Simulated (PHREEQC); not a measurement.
PHREEQC input (ion-association model, wateq4f.dat):

```
SOLUTION_MASTER_SPECIES
  Tma  Tma+  0  Tma  74.145  # tetramethylammonium, taken as a free cation
SOLUTION_SPECIES
  Tma+ = Tma+
    -log_k 0
    -gamma 4.0 0
  PO4-3 + 3H+ = H3PO4  # constants of phreeqc.dat
    -log_k 21.721
    -delta_h -10.1 kJ
SOLUTION 1
  temp 25
  units mol/kgw
  pH 7 charge
  F 0.06669
  Tma 0.00069
  Si 8.9e-07
  P 0.044
  C(4) 0.0087
  Na 0.0087
END
```

Output:

```
Initial solution 1.

-----------------------------Solution composition------------------------------

	Elements           Molality       Moles

	C(4)              8.700e-03   8.700e-03
	F                 6.669e-02   6.669e-02
	Na                8.700e-03   8.700e-03
	P                 4.400e-02   4.400e-02
	Si                8.900e-07   8.900e-07
	Tma               6.900e-04   6.900e-04

----------------------------Description of solution----------------------------

                                       pH  =   1.948      Charge balance
                                       pe  =   4.000
                        Activity of water  =   0.998
                 Ionic strength (mol/kgw)  =   2.210e-02
                       Mass of water (kg)  =   1.000e+00
                 Total alkalinity (eq/kg)  =  -1.013e-01
                       Total CO2 (mol/kg)  =   8.700e-03
                       Temperature (°C)  =  25.00
                  Electrical balance (eq)  =  -8.381e-17
 Percent error, 100*(Cat-|An|)/(Cat+|An|)  =  -0.00
                               Iterations  =  16
                                  Total H  = 1.112017e+02
                                  Total O  = 5.569962e+01

----------------------------Distribution of species----------------------------

                                               Log       Log       Log    mole V
   Species          Molality    Activity  Molality  Activity     Gamma  cm³/mol

   H+              1.272e-02   1.127e-02    -1.895    -1.948    -0.053      0.00
   OH-             1.029e-12   8.863e-13   -11.988   -12.052    -0.065     (0)
   H2O             5.551e+01   9.977e-01     1.744    -0.001     0.000     18.07
C(4)          8.700e-03
   CO2             8.700e-03   8.744e-03    -2.061    -2.058     0.002     (0)
   HCO3-           3.953e-07   3.443e-07    -6.403    -6.463    -0.060     (0)
   NaHCO3          1.452e-09   1.459e-09    -8.838    -8.836     0.002     (0)
   CO3-2           2.490e-15   1.433e-15   -14.604   -14.844    -0.240     (0)
   NaCO3-          2.309e-16   2.011e-16   -15.637   -15.697    -0.060     (0)
F             6.669e-02
   HF              4.926e-02   4.952e-02    -1.307    -1.305     0.002     (0)
   H2F2            6.357e-03   6.389e-03    -2.197    -2.195     0.002     (0)
   F-              3.401e-03   2.930e-03    -2.468    -2.533    -0.065     (0)
   HF2-            6.462e-04   5.567e-04    -3.190    -3.254    -0.065     (0)
   NaF             1.264e-05   1.270e-05    -4.898    -4.896     0.002     (0)
   SiF6-2          8.900e-07   5.077e-07    -6.051    -6.294    -0.244     (0)
H(0)          1.789e-15
   H2              8.944e-16   8.990e-16   -15.048   -15.046     0.002     (0)
Na            8.700e-03
   Na+             8.687e-03   7.536e-03    -2.061    -2.123    -0.062     (0)
   NaF             1.264e-05   1.270e-05    -4.898    -4.896     0.002     (0)
   NaHPO4-         1.461e-09   1.273e-09    -8.835    -8.895    -0.060     (0)
   NaHCO3          1.452e-09   1.459e-09    -8.838    -8.836     0.002     (0)
   NaCO3-          2.309e-16   2.011e-16   -15.637   -15.697    -0.060     (0)
O(0)          0.000e+00
   O2              0.000e+00   0.000e+00   -62.292   -62.290     0.002     (0)
P             4.400e-02
   H3PO4           2.595e-02   2.608e-02    -1.586    -1.584     0.002     (0)
   H2PO4-          1.805e-02   1.572e-02    -1.744    -1.804    -0.060     (0)
   HPO4-2          1.518e-07   8.661e-08    -6.819    -7.062    -0.244     (0)
   NaHPO4-         1.461e-09   1.273e-09    -8.835    -8.895    -0.060     (0)
   PO4-3           1.225e-17   3.465e-18   -16.912   -17.460    -0.548     (0)
Si            8.900e-07
   SiF6-2          8.900e-07   5.077e-07    -6.051    -6.294    -0.244     (0)
   H4SiO4          3.242e-14   3.259e-14   -13.489   -13.487     0.002     (0)
   H3SiO4-         4.934e-22   4.264e-22   -21.307   -21.370    -0.063     (0)
   H2SiO4-2        4.473e-33   2.574e-33   -32.349   -32.589    -0.240     (0)
Tma           6.900e-04
   Tma+            6.900e-04   5.962e-04    -3.161    -3.225    -0.063     (0)

------------------------------Saturation indices-------------------------------

  Phase               SI** log IAP   log K(298 K,   1 atm)

  Chalcedony       -9.93    -13.48   -3.55  SiO2
  CO2(g)           -0.59     -2.06   -1.47  CO2
  Cristobalite     -9.90    -13.48   -3.59  SiO2
  H2(g)           -11.90    -15.05   -3.15  H2
  H2O(g)           -1.51     -0.00    1.51  H2O
  Nahcolite        -8.04     -8.59   -0.55  NaHCO3
  Natron          -17.79    -19.10   -1.31  Na2CO3:10H2O
  O2(g)           -59.40    -62.29   -2.89  O2
  Quartz           -9.50    -13.48   -3.98  SiO2
  Silicagel       -10.47    -13.48   -3.02  SiO2
  SiO2(a)         -10.77    -13.48   -2.71  SiO2
  Thermonatrite   -19.22    -19.09    0.12  Na2CO3:H2O
  Trona           -26.88    -27.68   -0.80  NaHCO3:Na2CO3:2H2O

**For a gas, SI = log10(fugacity). Fugacity = pressure * phi / 1 atm.
  For ideal gases, phi = 1.
```

This is a speciation only: nothing precipitates in the calculation. Complexes and solids missing from the database can't appear. (CH3)4N+ isn't in the database: it is added as a free cation with an ion size of 4 Å. wateq4f.dat counts part of the HF as a dimer, H2F2, which phreeqc.dat doesn't know; its constant is uncertain. H3PO4, which wateq4f.dat lacks, is added to it with the constant of phreeqc.dat. SiF6-2 is the database's only silicon fluoride. Rows of some solids may be left out of the saturation table. The pe isn't typed and stays at its default of 4, so the indices of metals, sulfur and redox gases mean little.
